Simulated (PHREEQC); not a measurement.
**Buffer: speciation**

Dissolve 0.22 mol/kgw NaHSO4, 0.24 mol/kgw Na2CO3, 0.021 mol/kgw KCl and 0.012 mol/kgw NaCl at 20 °C. Closed to the air; pH follows from the charge balance.

Equilibrium calculation in PHREEQC: ion-association model, phreeqc.dat.

Task: Give the saturation index SI = log(IAP/K) of Sylvite (KCl), Halite (NaCl), before anything precipitates. Which could form?

Result: Sylvite -4.51; Halite -3.62. All of them are undersaturated. (pH 8.47.)

Caution: at this ionic strength the ion-association model is outside its range; a Pitzer model would be the better tool where its parameters exist.
